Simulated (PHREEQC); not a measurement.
Part of a PHREEQC output (ion-association model, wateq4f.dat) (species under 1e-09 mol/kgw left out):

```
Initial solution 1.

-----------------------------Solution composition------------------------------

	Elements           Molality       Moles

	C(4)              2.989e-04   2.989e-04  Equilibrium with CO2(g)
	Cl                4.800e-01   4.800e-01
	Fe(3)             1.600e-01   1.600e-01
	S(6)              1.500e-03   1.500e-03

----------------------------Description of solution----------------------------

                                       pH  =   1.827      Charge balance
                                       pe  =   4.000
                        Activity of water  =   0.991
                 Ionic strength (mol/kgw)  =   5.654e-01
                       Mass of water (kg)  =   1.000e+00
                 Total alkalinity (eq/kg)  =  -3.230e-01
                       Total CO2 (mol/kg)  =   2.989e-04
                       Temperature (°C)  =  25.00
                  Electrical balance (eq)  =   5.053e-13
 Percent error, 100*(Cat-|An|)/(Cat+|An|)  =   0.00
                               Iterations  =  18
                                  Total H  = 1.110489e+02
                                  Total O  = 5.552957e+01

----------------------------Distribution of species----------------------------

                                               Log       Log       Log    mole V
   Species          Molality    Activity  Molality  Activity     Gamma  cm³/mol

   H+              1.959e-02   1.489e-02    -1.708    -1.827    -0.119      0.00
   H2O             5.551e+01   9.912e-01     1.744    -0.004     0.000     18.07
C(4)          2.989e-04
   CO2             2.989e-04   3.405e-04    -3.524    -3.468     0.057     (0)
   HCO3-           1.471e-08   1.008e-08    -7.832    -7.997    -0.164     (0)
Cl            4.800e-01
   Cl-             3.450e-01   2.191e-01    -0.462    -0.659    -0.197     (0)
   FeCl+2          8.663e-02   1.784e-02    -1.062    -1.749    -0.686     (0)
   FeCl2+          2.368e-02   1.745e-02    -1.626    -1.758    -0.132     (0)
   FeCl3           3.357e-04   3.824e-04    -3.474    -3.417     0.057     (0)
Fe(3)         1.600e-01
   FeCl+2          8.663e-02   1.784e-02    -1.062    -1.749    -0.686     (0)
   Fe+3            3.174e-02   2.696e-03    -1.498    -2.569    -1.071     (0)
   FeCl2+          2.368e-02   1.745e-02    -1.626    -1.758    -0.132     (0)
   FeOH+2          5.626e-03   1.158e-03    -2.250    -2.936    -0.686     (0)
   Fe2(OH)2+4      4.741e-03   3.611e-05    -2.324    -4.442    -2.118     (0)
   FeSO4+          1.192e-03   8.027e-04    -2.924    -3.095    -0.172     (0)
   Fe3(OH)4+5      3.930e-04   1.926e-07    -3.406    -6.715    -3.310     (0)
   FeCl3           3.357e-04   3.824e-04    -3.474    -3.417     0.057     (0)
   FeHSO4+2        1.084e-04   3.201e-05    -3.965    -4.495    -0.530     (0)
   Fe(OH)2+        3.727e-05   2.553e-05    -4.429    -4.593    -0.164     (0)
   Fe(SO4)2-       6.469e-07   4.769e-07    -6.189    -6.322    -0.132     (0)
S(6)          1.500e-03
   FeSO4+          1.192e-03   8.027e-04    -2.924    -3.095    -0.172     (0)
   SO4-2           1.390e-04   2.716e-05    -3.857    -4.566    -0.709     (0)
   FeHSO4+2        1.084e-04   3.201e-05    -3.965    -4.495    -0.530     (0)
   HSO4-           5.974e-05   3.932e-05    -4.224    -4.405    -0.182     (0)
   Fe(SO4)2-       6.469e-07   4.769e-07    -6.189    -6.322    -0.132     (0)

------------------------------Saturation indices-------------------------------

  Phase               SI** log IAP   log K(298 K,   1 atm)

  CO2(g)           -2.00     -3.47   -1.47  CO2
  Fe(OH)2.7Cl.3     5.20      2.16   -3.04  Fe(OH)2.7Cl0.3
  Fe(OH)3(a)       -1.99      2.90    4.89  Fe(OH)3
  Goethite          3.90      2.90   -1.00  FeOOH
  H2(g)           -11.65    -14.80   -3.15  H2
  H2O(g)           -1.51     -0.00    1.51  H2O
  Hematite          9.82      5.81   -4.01  Fe2O3
  JarositeH        -2.34     -7.73   -5.39  (H3O)Fe3(SO4)2(OH)6
  Maghemite        -0.57      5.81    6.39  Fe2O3
  O2(g)           -59.89    -62.78   -2.89  O2

**For a gas, SI = log10(fugacity). Fugacity = pressure * phi / 1 atm.
  For ideal gases, phi = 1.
```

Problem. What share of the S does its main species hold, and what mean charge does dissolved S carry?

Solution. FeSO4+ holds 79 % of the S; over all its species the charge per S is 0.71.

Precipitation was switched off in this run. Examples of supersaturated solids here: Hematite (slow to form), Goethite (slow to form). Others may be too. Species that the database lacks are ignored. Rows of some solids may be left out of the saturation table. The pe isn't typed and stays at its default of 4, so the indices of metals, sulfur and redox gases mean little.
